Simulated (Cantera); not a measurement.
Source: NASA polynomial tables (part measured, part estimated), evaluated in Cantera. Values are per mole of reaction as written; species without (g) are pure solids or liquids, kept so even where they would boil at 1 bar.

Cr + CrN ⇌ Cr2N

```
T (K)  ΔH° (kJ)  ΔS° (J/K)  ΔG° (kJ)  log10 K
-----  --------  ---------  --------  -------
1075       -6.7        5.1     -12.2     0.59
1100          …          …         …        …
1125          …          …         …        …
1150          …          …         …        …
1175          …          …         …        …
```

### Question
Complete the blanks.

### Answer

- 1100, ΔH° (kJ): -6.5
- 1100, ΔS° (J/K): 5.3
- 1100, ΔG° (kJ): -12.3
- 1100, log10 K: 0.58
- 1125, ΔH° (kJ): -6.3
- 1125, ΔS° (J/K): 5.4
- 1125, ΔG° (kJ): -12.4
- 1125, log10 K: 0.58
- 1150, ΔH° (kJ): -6.2
- 1150, ΔS° (J/K): 5.6
- 1150, ΔG° (kJ): -12.6
- 1150, log10 K: 0.57
- 1175, ΔH° (kJ): -6.0
- 1175, ΔS° (J/K): 5.7
- 1175, ΔG° (kJ): -12.7
- 1175, log10 K: 0.57
